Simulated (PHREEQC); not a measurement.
PHREEQC input (ion-association model, phreeqc.dat):

```
SOLUTION 1
  temp 45
  units mol/kgw
  pH 7 charge
  K 0.014
  Si 0.0001
END
```

Output (species under 1e-12 mol/kgw left out):

```
Initial solution 1.

-----------------------------Solution composition------------------------------

	Elements           Molality       Moles

	K                 1.400e-02   1.400e-02
	Si                1.000e-04   1.000e-04

----------------------------Description of solution----------------------------

                                       pH  =  11.482      Charge balance
                                       pe  =   4.000
    Specific Conductance (µS/cm,  45°C)  = 5187
                        Density (g/cm³)  =   0.99091
                               Volume (L)  =   1.00998
                        Activity of water  =   1.000
                 Ionic strength (mol/kgw)  =   1.401e-02
                       Mass of water (kg)  =   1.000e+00
                 Total alkalinity (eq/kg)  =   1.400e-02
                       Temperature (°C)  =  45.00
                  Electrical balance (eq)  =   1.041e-17
 Percent error, 100*(Cat-|An|)/(Cat+|An|)  =   0.00
                               Iterations  =  10
                                  Total H  = 1.110266e+02
                                  Total O  = 5.552051e+01

----------------------------Distribution of species----------------------------

                                               Log       Log       Log    mole V
   Species          Molality    Activity  Molality  Activity     Gamma  cm³/mol

   OH-             1.389e-02   1.224e-02    -1.857    -1.912    -0.055     -3.66
   H+              3.665e-12   3.295e-12   -11.436   -11.482    -0.046      0.00
   H2O             5.551e+01   9.995e-01     1.744    -0.000     0.000     18.19
K             1.400e-02
   K+              1.400e-02   1.234e-02    -1.854    -1.909    -0.055      9.58
Si            1.000e-04
   H3SiO4-         9.058e-05   7.997e-05    -4.043    -4.097    -0.054     28.24
   H2SiO4-2        8.451e-06   5.250e-06    -5.073    -5.280    -0.207     (0)
   H4SiO4          9.643e-07   9.674e-07    -6.016    -6.014     0.001     50.76

------------------------------Saturation indices-------------------------------

  Phase               SI** log IAP   log K(318 K,   1 atm)

  Chalcedony       -2.68     -6.01   -3.33  SiO2
  H2(g)           -31.06    -34.20   -3.13  H2
  H2O(g)           -1.03     -0.00    1.03  H2O
  O2(g)           -14.93    -17.94   -3.01  O2
  Quartz           -2.31     -6.01   -3.70  SiO2
  SiO2(a)          -3.46     -6.01   -2.56  SiO2

**For a gas, SI = log10(fugacity). Fugacity = pressure * phi / 1 atm.
  For ideal gases, phi = 1.
```

No solid was allowed to form. Constants without temperature data keep their 25 °C values here. Rows of some solids may be left out of the saturation table. The pe isn't typed and stays at its default of 4, so the indices of metals, sulfur and redox gases mean little. Solids whose constants lack an enthalpy keep their 25 °C log K in the table.
